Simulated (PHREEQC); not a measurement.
PHREEQC input (ion-association model, phreeqc.dat):

```
SOLUTION 1
  temp 20
  units mol/kgw
  pH 7 charge
  S(6) 0.0354
  Li 0.028
  Mn(2) 0.0004
END
```

Output:

```
Initial solution 1.

-----------------------------Solution composition------------------------------

	Elements           Molality       Moles

	Li                2.800e-02   2.800e-02
	Mn(2)             4.000e-04   4.000e-04
	S(6)              3.540e-02   3.540e-02

----------------------------Description of solution----------------------------

                                       pH  =   1.675      Charge balance
                                       pe  =   4.000
    Specific Conductance (µS/cm,  20°C)  = 9943
                        Density (g/cm³)  =   1.00095
                               Volume (L)  =   1.00270
                        Activity of water  =   0.999
                 Ionic strength (mol/kgw)  =   7.053e-02
                       Mass of water (kg)  =   1.000e+00
                 Total alkalinity (eq/kg)  =  -4.200e-02
                       Temperature (°C)  =  20.00
                  Electrical balance (eq)  =  -2.321e-13
 Percent error, 100*(Cat-|An|)/(Cat+|An|)  =  -0.00
                               Iterations  =   9
                                  Total H  = 1.110544e+02
                                  Total O  = 5.564782e+01

----------------------------Distribution of species----------------------------

                                               Log       Log       Log    mole V
   Species          Molality    Activity  Molality  Activity     Gamma  cm³/mol

   H+              2.512e-02   2.112e-02    -1.600    -1.675    -0.075      0.00
   OH-             4.102e-13   3.237e-13   -12.387   -12.490    -0.103     -4.04
   H2O             5.551e+01   9.985e-01     1.744    -0.001     0.000     18.05
H(0)          6.536e-15
   H2              3.268e-15   3.322e-15   -14.486   -14.479     0.007     28.61
Li            2.800e-02
   Li+             2.712e-02   2.213e-02    -1.567    -1.655    -0.088     -1.06
   LiSO4-          8.801e-04   7.095e-04    -3.055    -3.149    -0.094     (0)
Mn(2)         4.000e-04
   Mn+2            2.636e-04   1.170e-04    -3.579    -3.932    -0.353    -18.56
   MnSO4           1.364e-04   1.386e-04    -3.865    -3.858     0.007     24.92
   MnOH+           1.165e-13   9.390e-14   -12.934   -13.027    -0.094     (0)
   Mn(OH)3-        2.430e-34   1.959e-34   -33.614   -33.708    -0.094     (0)
O(0)          0.000e+00
   O2              0.000e+00   0.000e+00   -65.072   -65.065     0.007     29.98
S(6)          3.540e-02
   SO4-2           1.750e-02   7.344e-03    -1.757    -2.134    -0.377     14.64
   HSO4-           1.688e-02   1.355e-02    -1.773    -1.868    -0.095     40.11
   LiSO4-          8.801e-04   7.095e-04    -3.055    -3.149    -0.094     (0)
   MnSO4           1.364e-04   1.386e-04    -3.865    -3.858     0.007     24.92

------------------------------Saturation indices-------------------------------

  Phase               SI** log IAP   log K(293 K,   1 atm)

  H2(g)           -11.39    -14.48   -3.09  H2
  H2O(g)           -1.63     -0.00    1.63  H2O
  Hausmannite     -52.68      9.60   62.29  Mn3O4
  Manganite       -20.25      5.09   25.34  MnOOH
  O2(g)           -62.21    -65.07   -2.85  O2
  Pyrochroite     -15.78     -0.58   15.20  Mn(OH)2
  Pyrolusite      -31.43     10.77   42.19  MnO2:H2O

**For a gas, SI = log10(fugacity). Fugacity = pressure * phi / 1 atm.
  For ideal gases, phi = 1.
```

Precipitation was switched off in this run. Rows of some solids may be left out of the saturation table. The pe isn't typed and stays at its default of 4, so the indices of metals, sulfur and redox gases mean little.
